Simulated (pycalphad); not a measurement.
An equivalent pycalphad script:

```python
from pycalphad import Database, equilibrium, calculate, variables as v
import numpy as np
db = Database('COST507.tdb')
comps = ['SI', 'TI', 'VA']
phases = ['BCC_A2', 'DIAMOND_A4', 'HCP_A3', 'LIQUID', 'SI2TI', 'SI3TI5', 'SI4TI5', 'SITI', 'SITI3']
eq = equilibrium(db, comps, phases, {v.X('TI'): 0.0296, v.T: np.arange(2600, 499, -100), v.P: 101325, v.N: 1}, output=['HM', 'SM'])
```

CALPHAD calculation (pycalphad, COST 507 light-alloy database (1999)), 1 atm. The database dates from 1999; later assessments differ in places, in temperatures and in the compounds included. Phase fractions are per mole of atoms. Diffusion is slow at the low end, where real alloys seldom reach equilibrium.

Results at three of the temperatures:

```
T = 2300.00 K, P = 101325 Pa, N = 1 mol of atoms
G = -134098 J/mol, H = 97899 J/mol, S = 100.87 J/(mol K)  (SER reference)
chemical potentials (J/mol): Si -127484, Ti -350928
phase             fraction      x(Si)      x(Ti)
LIQUID              1.0000     0.9704     0.0296
```

```
T = 2200.00 K, P = 101325 Pa, N = 1 mol of atoms
G = -124072 J/mol, H = 95123 J/mol, S = 99.63 J/(mol K)  (SER reference)
chemical potentials (J/mol): Si -117519, Ti -338921
phase             fraction      x(Si)      x(Ti)
LIQUID              1.0000     0.9704     0.0296
```

```
T = 1700.00 K, P = 101325 Pa, N = 1 mol of atoms
G = -75968 J/mol, H = 81248 J/mol, S = 92.48 J/(mol K)  (SER reference)
chemical potentials (J/mol): Si -69675, Ti -282252
phase             fraction      x(Si)      x(Ti)
LIQUID              1.0000     0.9704     0.0296
```

Changes of the phase set, refined by bisection:

```json
[
 {"T (K)": "1678.0", "phases above": "LIQUID", "phases below": "DIAMOND_A4 + LIQUID"},
 {"T (K)": "1604.2", "phases above": "DIAMOND_A4 + LIQUID", "phases below": "DIAMOND_A4 + SI2TI"}
]
```

Database names, with the compositions (at.%) that they take in these runs: SI2TI: Si 67 Ti 33. DIAMOND_A4 is diamond (Si).
